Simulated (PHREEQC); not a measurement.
Part of a PHREEQC output (ion-association model, wateq4f.dat) (species under 1e-09 mol/kgw left out):

```
Initial solution 1.

-----------------------------Solution composition------------------------------

	Elements           Molality       Moles

	Cl                3.200e-02   3.200e-02
	Ni                1.890e-02   1.890e-02
	S(6)              2.900e-03   2.900e-03

----------------------------Description of solution----------------------------

                                       pH  =   5.995      Charge balance
                                       pe  =   4.000
                        Activity of water  =   0.999
                 Ionic strength (mol/kgw)  =   5.365e-02
                       Mass of water (kg)  =   1.000e+00
                 Total alkalinity (eq/kg)  =   2.691e-12
                       Temperature (°C)  =  25.00
                  Electrical balance (eq)  =   1.949e-10
 Percent error, 100*(Cat-|An|)/(Cat+|An|)  =   0.00
                               Iterations  =   4
                                  Total H  = 1.110124e+02
                                  Total O  = 5.551782e+01

----------------------------Distribution of species----------------------------

                                               Log       Log       Log    mole V
   Species          Molality    Activity  Molality  Activity     Gamma  cm³/mol

   H+              1.190e-06   1.012e-06    -5.925    -5.995    -0.070      0.00
   OH-             1.225e-08   9.879e-09    -7.912    -8.005    -0.093     (0)
   H2O             5.551e+01   9.991e-01     1.744    -0.000     0.000     18.07
Cl            3.200e-02
   Cl-             3.132e-02   2.531e-02    -1.504    -1.597    -0.092     (0)
   NiCl+           5.933e-04   4.848e-04    -3.227    -3.314    -0.088     (0)
   NiCl2           4.401e-05   4.455e-05    -4.356    -4.351     0.005     (0)
Ni            1.890e-02
   Ni+2            1.710e-02   7.625e-03    -1.767    -2.118    -0.351     (0)
   NiSO4           1.158e-03   1.172e-03    -2.936    -2.931     0.005     (0)
   NiCl+           5.933e-04   4.848e-04    -3.227    -3.314    -0.088     (0)
   NiCl2           4.401e-05   4.455e-05    -4.356    -4.351     0.005     (0)
   NiOH+           1.271e-06   1.039e-06    -5.896    -5.984    -0.088     (0)
   Ni(SO4)2-2      1.113e-07   4.961e-08    -6.954    -7.304    -0.351     (0)
S(6)          2.900e-03
   SO4-2           1.742e-03   7.882e-04    -2.759    -3.103    -0.344     (0)
   NiSO4           1.158e-03   1.172e-03    -2.936    -2.931     0.005     (0)
   Ni(SO4)2-2      1.113e-07   4.961e-08    -6.954    -7.304    -0.351     (0)
   HSO4-           9.501e-08   7.759e-08    -7.022    -7.110    -0.088     (0)

------------------------------Saturation indices-------------------------------

  Phase               SI** log IAP   log K(298 K,   1 atm)

  Bunsenite        -2.58      9.87   12.45  NiO
  H2(g)           -19.99    -23.14   -3.15  H2
  H2O(g)           -1.51     -0.00    1.51  H2O
  Morenosite       -2.86     -5.22   -2.36  NiSO4:7H2O
  Ni(OH)2          -0.93      9.87   10.80  Ni(OH)2
  Ni4(OH)6SO4      -7.61     24.39   32.00  Ni4(OH)6SO4
  O2(g)           -43.21    -46.10   -2.89  O2
  Retgersite       -3.18     -5.22   -2.04  NiSO4:6H2O

**For a gas, SI = log10(fugacity). Fugacity = pressure * phi / 1 atm.
  For ideal gases, phi = 1.
```

Problem. What share of the Cl does its main species hold, and what mean charge does dissolved Cl carry?

Solution. Cl- holds 98 % of the Cl; over all its species the charge per Cl is -0.96.

This is a speciation only: nothing precipitates in the calculation. Rows of some solids may be left out of the saturation table. The pe isn't typed and stays at its default of 4, so the indices of metals, sulfur and redox gases mean little.
